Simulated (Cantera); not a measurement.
A perfectly stirred reactor is fed with C2H6 : O2 : N2 = 1 : 2.69 : 12.4 (molar parts), equivalence ratio 1.3, at 1.01 bar; it is adiabatic with a 723 K inlet, and is followed from long to short residence time, starting on the burning branch (τ in s: 0.047, 0.022, 0.01, 0.0049, 0.0023, 0.0011, 0.0005, 0.00023, 0.00011, 5.2e-05, 2.4e-05, 1.1e-05).

Computed with Cantera and GRI-Mech 3.0 (53 species, 325 reactions).

What does this change do: O2 2.69 to 1.8 parts?


```tsv
quantity	before	after
blow-out, bracketed by the residence times tried	burning at 0.110 ms, out at 52.0 µs	burning at 2.30 ms, out at 1.10 ms
x(C2H6) at τ = 47.0 ms	5.60e-7	9.26e-5
x(O2) at τ = 47.0 ms	0.000291	0.00178
x(N2O) at τ = 47.0 ms	2.40e-8	1.16e-9
x(H2) at τ = 47.0 ms	0.0310	0.0602
x(H) at τ = 47.0 ms	0.00292	0.000140
x(C2H6) at τ = 0.500 ms	3.21e-5	0.0658
x(O2) at τ = 0.500 ms	0.00366	0.118
x(N2O) at τ = 0.500 ms	6.78e-8	<1e-12
x(H2) at τ = 0.500 ms	0.0321	<1e-12
x(H) at τ = 0.500 ms	0.00869	<1e-12
```
